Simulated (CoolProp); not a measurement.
The fluid at 337.48 K and 2.31 MPa is throttled through a valve to 0.422 MPa with no heat exchange. The same conditions are run with several fluids, on thermodynamics alone (safety and materials aside).

Values from CoolProp's reference Helmholtz-energy equation of state of each fluid (R1234ze(E): Thol 2016; R11: Jacobsen 1992; R1233zd(E): Akasaka 2022; trans-2-butene: Lemmon 2005; cis-2-butene: Lemmon 2005).

**Question.** Rank R1234ze(E), R11, R1233zd(E), trans-2-butene, cis-2-butene by temperature change (K), highest first.

**Answer.** R11 (+0.5), R1233zd(E) (-1.6), cis-2-butene (-16.4), trans-2-butene (-19.3), R1234ze(E) (-44.7)

```json
[
 {"fluid": "R1234ze(E)", "final phase": "two-phase, vapour fraction 0.378", "final density (kg/m³)": "57.3"},
 {"fluid": "R11", "final phase": "liquid", "final density (kg/m³)": "1380"},
 {"fluid": "R1233zd(E)", "final phase": "two-phase, vapour fraction 0.014", "final density (kg/m³)": "682"},
 {"fluid": "trans-2-butene", "final phase": "two-phase, vapour fraction 0.135", "final density (kg/m³)": "66.8"},
 {"fluid": "cis-2-butene", "final phase": "two-phase, vapour fraction 0.109", "final density (kg/m³)": "79.8"}
]
```
